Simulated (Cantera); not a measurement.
A Cantera script and what it prints.

```python
import numpy as np
import cantera as ct

gas_names = """
    AL ALF ALF2 ALF3 ALH ALN AL2 AL2F6 F F2 H HF H2 H2F2 H3F3 H4F4 H5F5 H6F6 H7F7 N NF NF2 NF3 NH NH2
    NH3 N2 N2H2 N2H4
""".split()
cond_names = """
    AL(cr) AL(L) ALF3(a) ALF3(b) ALF3(L) ALN(s)
""".split()


def load(file, names, dense=False):
    # The tables refer to 1 bar. Condensed volumes are neglected.
    table = {s.name: s for s in ct.Species.list_from_file(file)}
    out = []
    for n in names:
        d = dict(table[n].input_data)
        d["thermo"] = dict(d["thermo"], **{"reference-pressure": 1e5})
        if dense:
            d["equation-of-state"] = {"model": "constant-volume", "density": "1e6 g/cm^3"}
        out.append(ct.Species.from_dict(d))
    return out


gas = ct.Solution(thermo="ideal-gas", species=load("nasa_gas.yaml", gas_names))
cond = {s.name: ct.Solution(thermo="fixed-stoichiometry", species=[s], name=s.name)
        for s in load("nasa_condensed.yaml", cond_names, dense=True)}
atoms = {
    'AlN': {'AL': 1, 'N': 1},
    'F2': {'F': 2},
    'H2': {'H': 2},
}
top_T = {'ALN(s)': 2750}  # K; cautious upper limits of use, not melting points


def equilibrate(T, P, feed):
    n = {}
    for name, mol in feed.items():
        for a, k in atoms[name].items():
            n[a] = n.get(a, 0.0) + k * mol
    gas.TPX = T, P, n
    mass = sum(n.values()) * gas.mean_molecular_weight
    gas.equilibrate("TP")
    valid = [c for c in cond.values() if c.min_temp <= T <= top_T.get(c.name, c.max_temp)]
    mix = ct.Mixture([(gas, mass / gas.mean_molecular_weight)] + [(c, 0.0) for c in valid])
    mix.T, mix.P = T, P
    mix.equilibrate("TP", solver="vcs", rtol=1e-11, max_steps=5000)
    return mix


results = []
T = 1600  # K
P = 13332.2  # Pa
for m in [1.2, 1.5, 1.7, 2.1, 2.5, 3, 3.6, 4.3, 5.1, 6.2, 7.4, 8.8]:
    feed = {'AlN': 1, 'F2': m, 'H2': 15}  # mol
    mix = equilibrate(T, P, feed)
    results.append((T, P, feed, dict(zip(mix.species_names, mix.species_moles))))
    x = sorted(zip(gas.X, gas.species_names), reverse=True)
    print(f"T = {T:g} K  P = {P:g} Pa  n(F2) = {m:g} mol  gas = {mix.phase_moles(0):.4g} mol")
    print("   x: " + "  ".join(f"{s} {v:.3e}" for v, s in x if v > 1e-06))
    print("   condensed (mol): " + ("  ".join(f"{mix.phase(i).name} {mix.phase_moles(i):.4g}"
          for i in range(1, mix.n_phases) if mix.phase_moles(i) > 1e-12) or "none"))
```

Result:

```
T = 1600 K  P = 13332.2 Pa  n(F2) = 1.2 mol  gas = 16.55 mol
   x: H2 9.020e-01  ALF3 3.476e-02  N2 2.981e-02  ALF 1.744e-02  HF 8.407e-03  ALF2 7.395e-03  H 1.414e-04  AL2F6 1.448e-05
   condensed (mol): ALN(s) 0.01314
T = 1600 K  P = 13332.2 Pa  n(F2) = 1.5 mol  gas = 16.64 mol
   x: H2 8.927e-01  ALF3 4.897e-02  N2 3.004e-02  HF 1.701e-02  ALF 5.942e-03  ALF2 5.123e-03  H 1.407e-04  AL2F6 2.873e-05
   condensed (mol): none
T = 1600 K  P = 13332.2 Pa  n(F2) = 1.7 mol  gas = 16.76 mol
   x: H2 8.795e-01  ALF3 5.451e-02  HF 3.092e-02  N2 2.983e-02  ALF2 3.113e-03  ALF 1.971e-03  H 1.396e-04  AL2F6 3.560e-05
   condensed (mol): none
T = 1600 K  P = 13332.2 Pa  n(F2) = 2.1 mol  gas = 17.12 mol
   x: H2 8.401e-01  HF 7.217e-02  ALF3 5.663e-02  N2 2.921e-02  ALF2 1.354e-03  ALF 3.590e-04  H 1.365e-04  AL2F6 3.842e-05
   condensed (mol): none
T = 1600 K  P = 13332.2 Pa  n(F2) = 2.5 mol  gas = 17.51 mol
   x: H2 7.989e-01  HF 1.153e-01  ALF3 5.608e-02  N2 2.855e-02  ALF2 8.186e-04  H 1.331e-04  ALF 1.325e-04  AL2F6 3.768e-05
   condensed (mol): none
T = 1600 K  P = 13332.2 Pa  n(F2) = 3 mol  gas = 18.01 mol
   x: H2 7.493e-01  HF 1.673e-01  ALF3 5.487e-02  N2 2.777e-02  ALF2 5.347e-04  H 1.289e-04  ALF 5.778e-05  AL2F6 3.607e-05
   condensed (mol): none
T = 1600 K  P = 13332.2 Pa  n(F2) = 3.6 mol  gas = 18.6 mol
   x: H2 6.931e-01  HF 2.262e-01  ALF3 5.328e-02  N2 2.687e-02  ALF2 3.693e-04  H 1.240e-04  AL2F6 3.402e-05  ALF 2.838e-05
   condensed (mol): none
T = 1600 K  P = 13332.2 Pa  n(F2) = 4.3 mol  gas = 19.3 mol
   x: H2 6.318e-01  HF 2.904e-01  ALF3 5.146e-02  N2 2.590e-02  ALF2 2.652e-04  H 1.184e-04  AL2F6 3.173e-05  ALF 1.516e-05
   condensed (mol): none
T = 1600 K  P = 13332.2 Pa  n(F2) = 5.1 mol  gas = 20.1 mol
   x: H2 5.669e-01  HF 3.584e-01  ALF3 4.948e-02  N2 2.487e-02  ALF2 1.958e-04  H 1.121e-04  AL2F6 2.933e-05  ALF 8.586e-06
   condensed (mol): none
T = 1600 K  P = 13332.2 Pa  n(F2) = 6.2 mol  gas = 21.2 mol
   x: H2 4.857e-01  HF 4.435e-01  ALF3 4.697e-02  N2 2.358e-02  ALF2 1.390e-04  H 1.038e-04  AL2F6 2.643e-05  ALF 4.559e-06
   condensed (mol): none
T = 1600 K  P = 13332.2 Pa  n(F2) = 7.4 mol  gas = 22.4 mol
   x: HF 5.269e-01  H2 4.061e-01  ALF3 4.449e-02  N2 2.232e-02  ALF2 1.013e-04  H 9.489e-05  AL2F6 2.371e-05  ALF 2.559e-06
   condensed (mol): none
T = 1600 K  P = 13332.2 Pa  n(F2) = 8.8 mol  gas = 23.8 mol
   x: HF 6.135e-01  H2 3.234e-01  ALF3 4.190e-02  N2 2.101e-02  H 8.468e-05  ALF2 7.314e-05  AL2F6 2.103e-05  ALF 1.415e-06
   condensed (mol): none
```

Cantera equilibrium calculation (NASA polynomials, part measured and part estimated; ideal gas, pure solids and liquids). The tables' values for AlF2 are old estimates; treat these amounts as uncertain.
